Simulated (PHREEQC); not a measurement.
PHREEQC input (ion-association model, wateq4f.dat):

```
SOLUTION 1
  temp 25
  units mmol/kgw
  pH 7 charge
  F 14.1
  N(-3) 4.77
  Si 1.9
  B 0.19
  S(6) 8.2
END
```

Output (species under 1e-12 mol/kgw left out):

```
Initial solution 1.

-----------------------------Solution composition------------------------------

	Elements           Molality       Moles

	B                 1.900e-04   1.900e-04
	F                 1.410e-02   1.410e-02
	N(-3)             4.770e-03   4.770e-03
	S(6)              8.200e-03   8.200e-03
	Si                1.900e-03   1.900e-03

----------------------------Description of solution----------------------------

                                       pH  =   1.974      Charge balance
                                       pe  =   4.000
                        Activity of water  =   0.999
                 Ionic strength (mol/kgw)  =   2.302e-02
                       Mass of water (kg)  =   1.000e+00
                 Total alkalinity (eq/kg)  =  -2.573e-02
                       Temperature (°C)  =  25.00
                  Electrical balance (eq)  =  -1.714e-11
 Percent error, 100*(Cat-|An|)/(Cat+|An|)  =  -0.00
                               Iterations  =  12
                                  Total H  = 1.110520e+02
                                  Total O  = 5.554047e+01

----------------------------Distribution of species----------------------------

                                               Log       Log       Log    mole V
   Species          Molality    Activity  Molality  Activity     Gamma  cm³/mol

   H+              1.199e-02   1.061e-02    -1.921    -1.974    -0.053      0.00
   OH-             1.098e-12   9.434e-13   -11.959   -12.025    -0.066     (0)
   H2O             5.551e+01   9.995e-01     1.744    -0.000     0.000     18.07
B             1.900e-04
   H3BO3           9.902e-05   9.954e-05    -4.004    -4.002     0.002     (0)
   BF4-            8.016e-05   6.841e-05    -4.096    -4.165    -0.069     (0)
   BF3OH-          7.911e-06   6.752e-06    -5.102    -5.171    -0.069     (0)
   BF2(OH)2-       2.901e-06   2.476e-06    -5.537    -5.606    -0.069     (0)
   BF(OH)3-        1.088e-08   9.289e-09    -7.963    -8.032    -0.069     (0)
   H2BO3-          6.328e-12   5.401e-12   -11.199   -11.268    -0.069     (0)
F             1.410e-02
   HF              3.709e-03   3.728e-03    -2.431    -2.428     0.002     (0)
   SiF6-2          1.615e-03   9.127e-04    -2.792    -3.040    -0.248     (0)
   F-              2.728e-04   2.344e-04    -3.564    -3.630    -0.066     (0)
   BF4-            8.016e-05   6.841e-05    -4.096    -4.165    -0.069     (0)
   H2F2            3.603e-05   3.622e-05    -4.443    -4.441     0.002     (0)
   BF3OH-          7.911e-06   6.752e-06    -5.102    -5.171    -0.069     (0)
   HF2-            3.903e-06   3.353e-06    -5.409    -5.475    -0.066     (0)
   BF2(OH)2-       2.901e-06   2.476e-06    -5.537    -5.606    -0.069     (0)
   BF(OH)3-        1.088e-08   9.289e-09    -7.963    -8.032    -0.069     (0)
N(-3)         4.770e-03
   NH4+            4.610e-03   3.981e-03    -2.336    -2.400    -0.064     (0)
   NH4SO4-         1.603e-04   1.390e-04    -3.795    -3.857    -0.062     (0)
   NH3             2.139e-10   2.139e-10    -9.670    -9.670     0.000     (0)
S(6)          8.200e-03
   SO4-2           4.806e-03   2.711e-03    -2.318    -2.567    -0.249     (0)
   HSO4-           3.233e-03   2.795e-03    -2.490    -2.554    -0.063     (0)
   NH4SO4-         1.603e-04   1.390e-04    -3.795    -3.857    -0.062     (0)
Si            1.900e-03
   SiF6-2          1.615e-03   9.127e-04    -2.792    -3.040    -0.248     (0)
   H4SiO4          2.852e-04   2.868e-04    -3.545    -3.542     0.002     (0)
   H3SiO4-         4.625e-12   3.987e-12   -11.335   -11.399    -0.065     (0)

------------------------------Saturation indices-------------------------------

  Phase               SI** log IAP   log K(298 K,   1 atm)

  Chalcedony        0.01     -3.54   -3.55  SiO2
  Cristobalite      0.04     -3.54   -3.59  SiO2
  H2(g)           -11.95    -15.10   -3.15  H2
  H2O(g)           -1.51     -0.00    1.51  H2O
  NH3(g)          -11.44     -9.67    1.77  NH3
  O2(g)           -59.29    -62.18   -2.89  O2
  Quartz            0.44     -3.54   -3.98  SiO2
  Silicagel        -0.52     -3.54   -3.02  SiO2
  SiO2(a)          -0.83     -3.54   -2.71  SiO2

**For a gas, SI = log10(fugacity). Fugacity = pressure * phi / 1 atm.
  For ideal gases, phi = 1.
```

No solid was allowed to form. Examples of supersaturated solids here: Quartz (slow to form). Others may be too. SiF6-2 is the database's only silicon fluoride. Real BF4- forms and hydrolyses slowly; the run takes it at equilibrium. Rows of some solids may be left out of the saturation table. The pe isn't typed and stays at its default of 4, so the indices of metals, sulfur and redox gases mean little.
